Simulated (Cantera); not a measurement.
Cantera run:

```python
import numpy as np
import cantera as ct

gas_names = [...]  # 91 gases of nasa_gas.yaml made of C, Cl, H
cond_names = """
    C(gr) C6H6(L) C7H8(L) C8H18(L),n-octa
""".split()


# ... load() reads the species with a 1 bar reference pressure and builds the phases ...
atoms = {
    'CCl4': {'C': 1, 'CL': 4},
    'HCl': {'H': 1, 'CL': 1},
    'H2': {'H': 2},
}
top_T = {'C(gr)': 4500}  # K; cautious upper limits of use, not melting points


# ... equilibrate(T, P, feed) seeds the gas with the atoms and calls Mixture.equilibrate('TP', solver="vcs", rtol=1e-11, max_steps=5000) ...
results = []
feed = {'CCl4': 1, 'HCl': 0.04, 'H2': 0.1}  # mol
T = 2073.15  # K
P = 1333.22  # Pa
mix = equilibrate(T, P, feed)
results.append((T, P, feed, dict(zip(mix.species_names, mix.species_moles))))
x = sorted(zip(gas.X, gas.species_names), reverse=True)
print(f"T = {T:g} K  P = {P:g} Pa  gas = {mix.phase_moles(0):.4g} mol")
print("   x: " + "  ".join(f"{s} {v:.3e}" for v, s in x if v > 1e-06))
print("   condensed (mol): " + ("  ".join(f"{mix.phase(i).name} {mix.phase_moles(i):.4g}"
      for i in range(1, mix.n_phases) if mix.phase_moles(i) > 1e-12) or "none"))
```

Result:

```
T = 2073.15 K  P = 1333.22 Pa  gas = 3.991 mol
   x: CL 9.276e-01  HCL 6.011e-02  CL2 1.228e-02  H 2.486e-05  C2CL2 1.261e-05  CCL2 1.218e-06  H2 1.189e-06
   condensed (mol): C(gr) 0.9999
```

Cantera equilibrium calculation (NASA polynomials, part measured and part estimated; ideal gas, pure solids and liquids).
